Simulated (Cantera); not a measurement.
Feed: 1 mol C2H2, 1.1 mol O2, 21 mol N2, at 725 K and 0.100 bar.

These are equilibrium values from Cantera (NASA tables, ideal gas, pure condensed phases), not measurements of a reactor. Candidate condensed phases: C, C6H6, C7H8, C8H18, H2O; 136 gas species. Rates play no part.

Base state: N2 0.907, CO2 0.0349, H2 0.0324, CO 0.0155, H2O 0.00968, CH4 0.000539 (mole fractions); condensed: C(graphite).

Problem. What changes in the equilibrium state with this change: C2H2 replaced by C2H6?

Solution. 
```
species             before    after
----------------  --------  -------
N2                   0.907    0.844
H2                  0.0324   0.0893
CO2                 0.0349   0.0260
H2O                0.00968   0.0230
CO                  0.0155   0.0134
CH4               0.000539  0.00410
NH3                3.81e-6  1.68e-5
C(graphite), mol     0.820    0.918
```

Problem. What changes in the equilibrium state with this change: N2 from 21 to 1.1 mol?

Solution. 
| species | before | after |
|---|---|---|
| N2 | 0.907 | 0.365 |
| CO2 | 0.0349 | 0.274 |
| H2 | 0.0324 | 0.165 |
| CH4 | 0.000539 | 0.0140 |
| H2O | 0.00968 | 0.138 |
| CO | 0.0155 | 0.0435 |
| NH3 | 3.81e-6 | 2.78e-5 |
| C(graphite), mol | 0.820 | 1.00 |
